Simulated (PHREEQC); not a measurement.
Part of a PHREEQC output (ion-association model, phreeqc.dat) (species under 1e-09 mol/kgw left out):

```
Initial solution 1.

-----------------------------Solution composition------------------------------

	Elements           Molality       Moles

	Cl                2.280e-02   2.280e-02
	Cu(2)             4.900e-03   4.900e-03
	N(5)              7.600e-05   7.600e-05
	Na                1.300e-02   1.300e-02

----------------------------Description of solution----------------------------

                                       pH  =   4.079      Charge balance
                                       pe  =   4.000
    Specific Conductance (µS/cm,  94°C)  = 6913
                        Density (g/cm³)  =   0.96371
                               Volume (L)  =   1.03914
                        Activity of water  =   0.999
                 Ionic strength (mol/kgw)  =   2.462e-02
                       Mass of water (kg)  =   1.000e+00
                 Total alkalinity (eq/kg)  =  -7.600e-05
                       Temperature (°C)  =  94.00
                  Electrical balance (eq)  =   1.091e-12
 Percent error, 100*(Cat-|An|)/(Cat+|An|)  =   0.00
                               Iterations  =   7
                                  Total H  = 1.110125e+02
                                  Total O  = 5.550646e+01

----------------------------Distribution of species----------------------------

                                               Log       Log       Log    mole V
   Species          Molality    Activity  Molality  Activity     Gamma  cm³/mol

   H+              9.620e-05   8.329e-05    -4.017    -4.079    -0.063      0.00
   OH-             6.622e-09   5.532e-09    -8.179    -8.257    -0.078     -5.20
   H2O             5.551e+01   9.993e-01     1.744    -0.000     0.000     18.72
Cl            2.280e-02
   Cl-             2.122e-02   1.776e-02    -1.673    -1.751    -0.077     16.81
   CuCl+           1.540e-03   1.291e-03    -2.813    -2.889    -0.076     -8.08
   CuCl2           2.244e-05   2.257e-05    -4.649    -4.646     0.002     71.24
   CuCl3-          4.577e-09   3.838e-09    -8.339    -8.416    -0.076     (0)
Cu(2)         4.900e-03
   Cu+2            3.318e-03   1.738e-03    -2.479    -2.760    -0.281    -28.51
   CuCl+           1.540e-03   1.291e-03    -2.813    -2.889    -0.076     -8.08
   CuCl2           2.244e-05   2.257e-05    -4.649    -4.646     0.002     71.24
   Cu2(OH)2+2      9.968e-06   4.960e-06    -5.001    -5.305    -0.303     (0)
   CuOH+           2.486e-07   2.085e-07    -6.604    -6.681    -0.076     (0)
   Cu(OH)2         5.198e-09   5.227e-09    -8.284    -8.282     0.002     (0)
   CuCl3-          4.577e-09   3.838e-09    -8.339    -8.416    -0.076     (0)
N(5)          7.600e-05
   NO3-            7.600e-05   6.323e-05    -4.119    -4.199    -0.080     32.53
Na            1.300e-02
   Na+             1.300e-02   1.096e-02    -1.886    -1.960    -0.074      0.45

------------------------------Saturation indices-------------------------------

  Phase               SI** log IAP   log K(367 K,   1 atm)

  H2(g)           -16.44    -19.55   -3.11  H2
  H2O(g)           -0.10     -0.00    0.10  H2O
  Halite           -5.33     -3.71    1.62  NaCl
  O2(g)           -32.08    -35.20   -3.11  O2

**For a gas, SI = log10(fugacity). Fugacity = pressure * phi / 1 atm.
  For ideal gases, phi = 1.
```

Q: What share of the Cl does its main species hold, and what mean charge does dissolved Cl carry?

A: Cl- holds 93 % of the Cl; over all its species the charge per Cl is -0.86.

This is a speciation only: nothing precipitates in the calculation. Complexes and solids missing from the database can't appear. At this temperature some constants are extrapolated from 25 °C, and those without enthalpy data are left unchanged. Rows of some solids may be left out of the saturation table. The pe isn't typed and stays at its default of 4, so the indices of metals, sulfur and redox gases mean little. The printed conductance leaves out ions that have no diffusion coefficient in the database. Solids whose constants lack an enthalpy keep their 25 °C log K in the table.
